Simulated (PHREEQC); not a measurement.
Make-up at 35 °C: 0.054 mol LiOH, 0.019 mol ZnI2 and 0.07 mol NaAsO2 per kg of water. Closed to the air; pH follows from the charge balance.

All values are PHREEQC results (ion-association model, wateq4f.dat), not measurements.

| quantity | before | after |
|---|---|---|
| pH | 11.34 | 11.29 |
| ionic strength (mol/kgw) | 0.125 | 0.125 |
| Zn(OH)4-2 (mol/kgw) | 0.000673 | 0.000581 |
| ZnOH+ (mol/kgw) | 1.07e-5 | 1.25e-5 |
| Zn+2 (mol/kgw) | 4.48e-8 | 5.75e-8 |
| SI of Zincite(c) (ZnO) | +4.27 | +4.30 |

**Question.** Name the change that produced these shifts.
A. 0.0052 mol/kgw K2CO3 added
B. 0.0012 mol/kgw HCl added
C. NaAsO2 from 0.07 to 0.007 mol/kgw
D. NaAsO2 left out

**Answer.** B, 0.0012 mol/kgw HCl added

Precipitation was switched off in this run. Some of these states are supersaturated (in Zincite(c) (slow to form), for instance).
